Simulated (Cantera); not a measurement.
Ti(NMe₂)₄ + NH₃ + N₂ (titanium nitride, carbide and oxide coatings)

Input: 1 mol Ti(NMe₂)₄, 1.3 mol NH₃, 260 mol N₂, at 11000 Pa.

These are equilibrium values from Cantera (NASA tables, ideal gas, pure condensed phases), not measurements of a reactor. Candidate condensed phases: C, C₆H₆, C₇H₈, C₈H₁₈, Ti, TiC, TiN; 93 gas species. The feed counts by its element totals alone. TiN, TiC: taken at fixed stoichiometry. Condensed phases not in the tables: solid solutions among these carbides, nitrides and lower oxides. Kinetics and transport are ignored.

From 1050 K to 1650 K the condensed part is C(graphite) + TiN(s). From 1725 K to 1875 K the condensed part is C(graphite) + TiC(s).

| T (K) | x N₂ | x H₂ | x HCN | x H | x HNC | x CH₄ | x C₂H₂ (acetylene) | x NH₃ | n C(graphite) | n TiN(s) | n TiC(s) |
|---|---|---|---|---|---|---|---|---|---|---|---|
| 1050 | 0.949 | 0.0505 | 2.44e-6 | 5.50e-9 | 5.09e-9 | 1.61e-5 | 2.09e-10 | 5.16e-7 | 7.99 | 1.00 | 0 |
| 1125 | 0.949 | 0.0505 | 6.72e-6 | 3.01e-8 | 2.24e-8 | 8.10e-6 | 1.16e-9 | 3.38e-7 | 8.00 | 1.00 | 0 |
| 1200 | 0.949 | 0.0505 | 1.63e-5 | 1.34e-7 | 8.15e-8 | 4.43e-6 | 5.19e-9 | 2.33e-7 | 7.99 | 1.00 | 0 |
| 1275 | 0.949 | 0.0505 | 3.57e-5 | 4.99e-7 | 2.55e-7 | 2.60e-6 | 1.94e-8 | 1.67e-7 | 7.99 | 1.00 | 0 |
| 1350 | 0.949 | 0.0505 | 7.13e-5 | 1.61e-6 | 7.01e-7 | 1.62e-6 | 6.25e-8 | 1.24e-7 | 7.98 | 1.00 | 0 |
| 1425 | 0.949 | 0.0505 | 0.000133 | 4.62e-6 | 1.73e-6 | 1.06e-6 | 1.78e-7 | 9.54e-8 | 7.96 | 1.00 | 0 |
| 1500 | 0.949 | 0.0504 | 0.000231 | 1.19e-5 | 3.90e-6 | 7.18e-7 | 4.55e-7 | 7.51e-8 | 7.93 | 1.00 | 0 |
| 1575 | 0.949 | 0.0503 | 0.000382 | 2.81e-5 | 8.13e-6 | 5.06e-7 | 1.06e-6 | 6.04e-8 | 7.89 | 1.00 | 0 |
| 1650 | 0.949 | 0.0502 | 0.000603 | 6.14e-5 | 1.58e-5 | 3.68e-7 | 2.29e-6 | 4.95e-8 | 7.83 | 1.00 | 0 |
| 1725 | 0.949 | 0.0499 | 0.000912 | 0.000125 | 2.90e-5 | 2.73e-7 | 4.60e-6 | 4.10e-8 | 6.74 | 0 | 1.00 |
| 1800 | 0.949 | 0.0496 | 0.00133 | 0.000240 | 5.05e-5 | 2.08e-7 | 8.70e-6 | 3.46e-8 | 6.61 | 0 | 1.00 |
| 1875 | 0.948 | 0.0492 | 0.00188 | 0.000438 | 8.40e-5 | 1.61e-7 | 1.56e-5 | 2.94e-8 | 6.45 | 0 | 1.00 |
x: gas mole fraction; n: condensed amount in mol.
